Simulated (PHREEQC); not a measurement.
Part of a PHREEQC output (Pitzer model, pitzer.dat) (species under 1e-09 mol/kgw left out):

```
Initial solution 1.

-----------------------------Solution composition------------------------------

	Elements           Molality       Moles

	C(4)              1.400e-02   1.400e-02
	Na                1.234e+00   1.234e+00
	S(6)              6.100e-01   6.100e-01
	Si                5.200e-05   5.200e-05

----------------------------Description of solution----------------------------

                                       pH  =   7.732      Charge balance
                                       pe  =   4.000
    Specific Conductance (µS/cm,  25°C)  = 62789
                        Density (g/cm³)  =   1.07039
                               Volume (L)  =   1.01629
                        Activity of water  =   0.978
                 Ionic strength (mol/kgw)  =   1.844e+00
                       Mass of water (kg)  =   1.000e+00
                 Total alkalinity (eq/kg)  =   1.400e-02
                       Total CO2 (mol/kg)  =   1.400e-02
                       Temperature (°C)  =  25.00
                  Electrical balance (eq)  =   1.333e-10
 Percent error, 100*(Cat-|An|)/(Cat+|An|)  =   0.00
                               Iterations  =  13
                         Gamma iterations  =   4
                      Osmotic coefficient  =   0.67374
                         Density of water  =   0.99704
                                  Total H  = 1.110263e+02
                                  Total O  = 5.798823e+01

----------------------------Distribution of species----------------------------

                                                    MacInnes  MacInnes
                                MacInnes       Log       Log       Log    mole V
   Species          Molality    Activity  Molality  Activity     Gamma  cm³/mol

   OH-             9.641e-07   5.335e-07    -6.016    -6.273    -0.257     -0.85
   H+              4.289e-08   1.855e-08    -7.368    -7.732    -0.364      0.00
   H2O             5.551e+01   9.777e-01     1.744    -0.010     0.000     18.07
C(4)          1.400e-02
   HCO3-           1.362e-02   6.120e-03    -1.866    -2.213    -0.347     29.05
   CO2             1.907e-04   2.549e-04    -3.720    -3.594     0.126     34.43
   CO3-2           1.889e-04   1.511e-05    -3.724    -4.821    -1.097      2.29
Na            1.234e+00
   Na+             1.234e+00   6.057e-01     0.091    -0.218    -0.309      0.08
S(6)          6.100e-01
   SO4-2           6.100e-01   3.724e-02    -0.215    -1.429    -1.214     21.01
   HSO4-           1.212e-07   6.581e-08    -6.916    -7.182    -0.265     41.37
Si            5.200e-05
   H4SiO4          5.095e-05   5.282e-05    -4.293    -4.277     0.016     52.08
   H3SiO4-         1.050e-06   4.198e-07    -5.979    -6.377    -0.398     29.23

------------------------------Saturation indices-------------------------------

  Phase               SI** log IAP   log K(298 K,   1 atm)

  Burkeite         -8.21     -8.99   -0.77  Na6CO3(SO4)2
  Chalcedony       -0.71     -4.26   -3.55  SiO2
  CO2(g)           -2.13     -3.59   -1.47  CO2
  H2O(g)           -1.51     -0.01    1.50  H2O
  Mirabilite       -0.72     -1.96   -1.24  Na2SO4:10H2O
  Nahcolite        -2.03    -12.77  -10.74  NaHCO3
  Natron           -4.53     -5.35   -0.82  Na2CO3:10H2O
  Quartz           -0.28     -4.26   -3.98  SiO2
  SiO2(a)          -1.60     -4.26   -2.66  SiO2
  Thenardite       -1.56     -1.86   -0.30  Na2SO4
  Trona            -6.66    -18.05  -11.38  Na3H(CO3)2:2H2O

**For a gas, SI = log10(fugacity). Fugacity = pressure * phi / 1 atm.
  For ideal gases, phi = 1.
```

### Question
What share of the Si does its main species hold, and what mean charge does dissolved Si carry?

### Answer
H4SiO4 holds 98 % of the Si; over all its species the charge per Si is -0.02.

This is a speciation only: nothing precipitates in the calculation. Complexes and solids missing from the database can't appear. In brines, pH and single-ion activities rest on the MacInnes convention. Rows of some solids may be left out of the saturation table. The pe isn't typed and stays at its default of 4, so the indices of metals, sulfur and redox gases mean little.
